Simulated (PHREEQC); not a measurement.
Model water analysis in mmol/kgw, 7.8 °C, pH 7.13:

| constituent | mmol/kgw |
|---|---|
| Na | 138 |
| K | 0.127 |
| Ca | 6.22 |
| Mg | 13.8 |
| Cl | 152 |
| S(6) | 7.52 |
| Alkalinity (meq/kgw) | 0.681 |
| B | 2.1 |

Cl is adjusted to close the charge balance.
Valence states are taken as typed.

All values are PHREEQC results (Pitzer model, pitzer.dat), not measurements.

Q: Give the saturation index SI = log(IAP/K) of Sylvite (KCl), Hexahydrite (MgSO4:6H2O), before anything precipitates. Which could form?

A: Sylvite -5.65; Hexahydrite -3.67. All of them are undersaturated. (pH 7.13.)

At this temperature some constants are extrapolated from 25 °C, and those without enthalpy data are left unchanged.
